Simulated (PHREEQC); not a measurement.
0.025 mol of Quartz (SiO2) reacts with 1 kg of water at 10 °C by the database's rate law, with 65 m² per mol, salt factor 1. Oxygen alone is held at its pressure in air (log pO2 = -0.68). The system is closed to CO2. Precipitation was switched off in this run.

Base run: PHREEQC, ion-association model, phreeqc.dat. Each further column changes one thing. The table gives dissolved Si (mol/kgw).

| time (s) | base | surface area ten times larger | temperature from 10 to 25 °C |
|---|---|---|---|
| 4380000 | 2.11e-8 | 2.10e-7 | 1.44e-7 |
| 1.31e7 | 6.33e-8 | 6.29e-7 | 4.32e-7 |
| 2.19e7 | 1.05e-7 | 1.05e-6 | 7.19e-7 |
| 3.06e7 | 1.48e-7 | 1.46e-6 | 1.01e-6 |
| 3.94e7 | 1.90e-7 | 1.87e-6 | 1.29e-6 |
| 4.38e7 | 2.11e-7 | 2.07e-6 | 1.43e-6 |
| 5.25e7 | 2.53e-7 | 2.48e-6 | 1.72e-6 |
| 6.12e7 | 2.95e-7 | 2.88e-6 | 2.00e-6 |
| 7.00e7 | 3.37e-7 | 3.28e-6 | 2.28e-6 |

Constants without temperature data keep their 25 °C values here.
